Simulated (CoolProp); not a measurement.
A simple Rankine cycle with diethyl ether: condensing at 294.15 K, boiler at 1 MPa, turbine inlet 407.8 K, turbine efficiency 0.6, pump efficiency 0.7, no recuperator. Each further row changes one setting.

Values from CoolProp's reference Helmholtz-energy equation of state, Thol 2014.

```csv
case,thermal efficiency (%),net work (kJ/kg),heat in (kJ/kg),turbine exit temperature (K),volume ratio over the turbine
as stated,11.4,(withheld),547,359.5,(withheld)
turbine inlet 427.8 K,11.4,67.3,592,381.0,16.8
condensing temperature 286.15 K,12.3,(withheld),(withheld),355.2,23.7
boiler pressure 0.7 MPa,10.3,57.2,558,368.3,11.5
turbine efficiency 0.5,9.5,51.9,547,365.3,17.6
```

Problem. Complete the blanks.

Solution. 
- as stated, net work (kJ/kg): 62.6
- as stated, volume ratio over the turbine: 17.3
- condensing temperature 286.15 K, net work (kJ/kg): 69.8
- condensing temperature 286.15 K, heat in (kJ/kg): 566
